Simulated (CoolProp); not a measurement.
A single-stage vapour-compression cycle with the fluid: evaporating at 220.15 K (dew point), condensing at 257.15 K (bubble point), superheat 5 K, subcooling 2 K, compressor efficiency 0.65, no pressure losses. The same conditions are run with several fluids, on thermodynamics alone (safety and materials aside).

The numbers come from the reference Helmholtz-energy equation of state of each fluid (CH2F2 (R32): Tillner-Roth 1997; R1234yf: Lemmon 2022; R124: de Vries 1995; propylene: Lemmon 2013; R13: Platzer 1990; ammonia: Gao 2020) in CoolProp. The equations of Platzer and Polt are older, rougher fits.

Problem. Rank CH2F2 (R32), R1234yf, R124, propylene, R13, ammonia by cooling COP, highest first.

Solution. R124 (3.42), propylene (3.39), R1234yf (3.37), CH2F2 (R32) (3.27), ammonia (3.20), R13 (3.10)

```json
[
 {"fluid": "CH2F2 (R32)", "pressure ratio": "4.98", "discharge temperature (K)": "350.6", "refrigerating effect (kJ/kg)": "331", "volumetric capacity (kJ/m³)": "902"},
 {"fluid": "R1234yf", "pressure ratio": "5.60", "discharge temperature (K)": "284.9", "refrigerating effect (kJ/kg)": "154", "volumetric capacity (kJ/m³)": "302"},
 {"fluid": "R124", "pressure ratio": "6.93", "discharge temperature (K)": "292.7", "refrigerating effect (kJ/kg)": "151", "volumetric capacity (kJ/m³)": "137"},
 {"fluid": "propylene", "pressure ratio": "4.45", "discharge temperature (K)": "306.4", "refrigerating effect (kJ/kg)": "373", "volumetric capacity (kJ/m³)": "679"},
 {"fluid": "R13", "pressure ratio": "3.44", "discharge temperature (K)": "290.2", "refrigerating effect (kJ/kg)": "102", "volumetric capacity (kJ/m³)": "2330"},
 {"fluid": "ammonia", "pressure ratio": "6.65", "discharge temperature (K)": "412.2", "refrigerating effect (kJ/kg)": "1280", "volumetric capacity (kJ/m³)": "401"}
]
```
